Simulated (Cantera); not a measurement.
Predominance diagram of Fe at 802 °C against the partial pressures of O2 and H2O (log10, bar). Source: NASA polynomial tables (part measured, part estimated), evaluated in Cantera. Candidates: Fe(α), FeO(s), Fe(OH)2(s), Fe(OH)3(s), Fe2O3(s), Fe3O4(s). Only these pure phases compete in this equilibrium. FeO: taken at fixed stoichiometry.

Task: Which phase is stable at these pairs, and which metal-bearing vapour leads over it? (-9.1, -9); (-14, -6.4); (-13.4, -14.1); (-1.2, -7.7); (-9.1, -12.9); (-8.5, -14.1); (-8.5, -16.7)

Result: 
```csv
log p(O2),log p(H2O),phase,chief vapour,log p (bar)
-9.1,-9,Fe3O4(s),Fe(OH)2,-17.4
-14,-6.4,Fe3O4(s),Fe(OH)2,-14.0
-13.4,-14.1,Fe3O4(s),Fe,-15.9
-1.2,-7.7,Fe2O3(s),Fe(OH)2,-18.1
-9.1,-12.9,Fe3O4(s),FeO,-17.6
-8.5,-14.1,Fe2O3(s),FeO,-17.8
-8.5,-16.7,Fe2O3(s),FeO,-17.8
```
